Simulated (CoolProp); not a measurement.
Vapour-liquid equilibrium of R125 (1) + CF3OCH3 (HFE-143m) (2) at 287.2 K; x and y are mole fractions of (1).

Model: multi-fluid Helmholtz-energy mixture model, Lemmon 2005 and Akasaka 2012; pair parameters Bell 2016, in CoolProp.

| x | bubble pressure, mixture model (MPa) | bubble pressure, Raoult's law (MPa) | y, mixture model | y, Raoult's law |
|---|---|---|---|---|
| 0.05 | 0.4370 | 0.4419 | 0.098 | 0.116 |
| 0.125 | 0.4769 | 0.4876 | 0.229 | 0.262 |
| 0.2 | 0.5182 | 0.5334 | 0.344 | 0.383 |
| 0.275 | 0.5609 | 0.5791 | 0.444 | 0.485 |
| 0.35 | 0.6047 | 0.6249 | 0.532 | 0.572 |
| 0.425 | 0.6496 | 0.6706 | 0.610 | 0.647 |
| 0.5 | 0.6954 | 0.7164 | 0.679 | 0.713 |
| 0.575 | 0.7420 | 0.7621 | 0.740 | 0.771 |
| 0.65 | 0.7894 | 0.8078 | 0.796 | 0.822 |
| 0.725 | 0.8375 | 0.8536 | 0.847 | 0.867 |
| 0.8 | 0.8864 | 0.8993 | 0.893 | 0.909 |
| 0.875 | 0.9362 | 0.9451 | 0.935 | 0.946 |
| 0.95 | 0.9869 | 0.9908 | 0.975 | 0.979 |

The largest gap from Raoult's law is -3.2 % in bubble pressure, at x = 0.35. No azeotrope shows between x = 0.05 and 0.95.

The pair parameters rest on a limited set of measurements; away from them the model extrapolates.
